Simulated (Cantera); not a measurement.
Input: 1 mol SiCl₄, a varied amount of C₂H₄, 300 mol H₂, equilibrated at 0.133 bar.

Equilibrium computed with Cantera from the NASA thermochemical tables; the gas is ideal and each condensed phase is pure. Candidate condensed phases: C, C₆H₆, C₇H₈, C₈H₁₈, Si, SiC; 109 gas species. Mutual solubility and eutectic melting of coexisting phases are not modelled. The tables' values for SiCl₃ are old estimates. Equilibrium is a limit: real reactors are often held back by kinetics, nucleation or transport.

Stable condensed phases, one row left out:

```
T in K \ n(C₂H₄) in mol
         0.08 0.11 0.15 0.21 0.28 0.39 0.53 0.73
   1448     A    A    A    A    A    A    B    C
   1398     A    A    A    A    A    A    B    C
   1348     A    A    A    A    A    A    B    C
   1298     A    A    A    A    A    A    B    C
   1248     A    A    A    A    A    A    B    C
   1198     A    A    A    A    A    A    B    B
   1148     A    A    A    A    A    B    B    B
   1048     A    A    A    A    B    B    B    B
    998     A    A    A    B    B    B    B    B
```

A: Si + SiC; B: SiC; C: C + SiC.

### Question
Give the row for 1098 K.

### Answer
0.08: Si + SiC; 0.11: Si + SiC; 0.15: Si + SiC; 0.21: Si + SiC; 0.28: Si + SiC; 0.39: SiC; 0.53: SiC; 0.73: SiC.
